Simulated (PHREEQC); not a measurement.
Make-up at 25 °C: 0.0079 mol/kgw HCl, 0.1 mol/kgw CuSO4 and 0.012 mol/kgw CuCl2. Closed to the air; pH follows from the charge balance.

The numbers come from PHREEQC with the ion-association model, phreeqc.dat.

Each row changes one thing in this solution. Precipitation was switched off in this run.

```json
[
 {"case": "as made", "pH": "2.57", "ionic strength (mol/kgw)": "0.239", "Cu+2 (mol/kgw)": "0.0622", "Cl- (mol/kgw)": "0.0303", "CuCl+ (mol/kgw)": "0.00157", "CuCl2 (mol/kgw)": "1.20e-5"},
 {"case": "CuCl2 from 0.012 to 0.006 mol/kgw", "pH": "2.58", "ionic strength (mol/kgw)": "0.225", "Cu+2 (mol/kgw)": "0.0576", "Cl- (mol/kgw)": "0.0190", "CuCl+ (mol/kgw)": "0.000927", "CuCl2 (mol/kgw)": "4.49e-6"},
 {"case": "HCl replaced by LiCl at the same molality", "pH": "4.48", "ionic strength (mol/kgw)": "0.242", "Cu+2 (mol/kgw)": "0.0608", "Cl- (mol/kgw)": "0.0303", "CuCl+ (mol/kgw)": "0.00153", "CuCl2 (mol/kgw)": "1.17e-5"},
 {"case": "HCl replaced by SrCl2 at the same molality", "pH": "4.47", "ionic strength (mol/kgw)": "0.251", "Cu+2 (mol/kgw)": "0.0620", "Cl- (mol/kgw)": "0.0378", "CuCl+ (mol/kgw)": "0.00193", "CuCl2 (mol/kgw)": "___"},
 {"case": "CuCl2 from 0.012 to 0.06 mol/kgw", "pH": "2.53", "ionic strength (mol/kgw)": "0.351", "Cu+2 (mol/kgw)": "0.0985", "Cl- (mol/kgw)": "0.119", "CuCl+ (mol/kgw)": "0.00869", "CuCl2 (mol/kgw)": "0.000233"},
 {"case": "CuSO4 from 0.1 to 0.5 mol/kgw", "pH": "2.86", "ionic strength (mol/kgw)": "0.912", "Cu+2 (mol/kgw)": "0.230", "Cl- (mol/kgw)": "0.0282", "CuCl+ (mol/kgw)": "0.00371", "CuCl2 (mol/kgw)": "1.70e-5"},
 {"case": "diluted 10-fold with water", "pH": "3.29", "ionic strength (mol/kgw)": "0.0315", "Cu+2 (mol/kgw)": "0.00807", "Cl- (mol/kgw)": "___", "CuCl+ (mol/kgw)": "3.69e-5", "CuCl2 (mol/kgw)": "4.41e-8"},
 {"case": "CuSO4 left out", "pH": "2.17", "ionic strength (mol/kgw)": "0.0429", "Cu+2 (mol/kgw)": "0.0115", "Cl- (mol/kgw)": "0.0314", "CuCl+ (mol/kgw)": "0.000486", "CuCl2 (mol/kgw)": "5.53e-6"}
]
```

**Question.** Some entries are withheld; supply them.

**Answer.** 
- HCl replaced by SrCl2 at the same molality, CuCl2 (mol/kgw): 1.81e-5
- diluted 10-fold with water, Cl- (mol/kgw): 0.00315

The ionic strength passes 0.7 mol/kgw, the rough limit of the ion-association models, in CuSO4 from 0.1 to 0.5 mol/kgw. Some of these states are supersaturated (in Celestite, for instance).
